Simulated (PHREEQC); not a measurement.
0.015 g of hydrous ferric oxide (600 m²/g; 0.2 weak and 0.005 strong sites per Fe, Dzombak-Morel constants, diffuse double layer) in 1 kg of water with 0.005 mol/kgw of an inert sodium salt and 2.7e-07 mol Na2HAsO4, 1.8e-06 mol NaAsO2 and 2.8e-05 mol NaF, at 25 °C; the pH is set by adding NaOH or the inert anion's acid. No oxygen is let in. No CO2 enters from the air. Precipitation was switched off in this run.

The series has 17 steps of pH, from 4 to 10.

All values are PHREEQC results (ion-association model, wateq4f.dat), not measurements.

Near which pH is half of the As sorbed, and on which side is more sorbed?

Near pH 9.6, with more sorbed at lower pH.

Species that the database lacks are ignored.
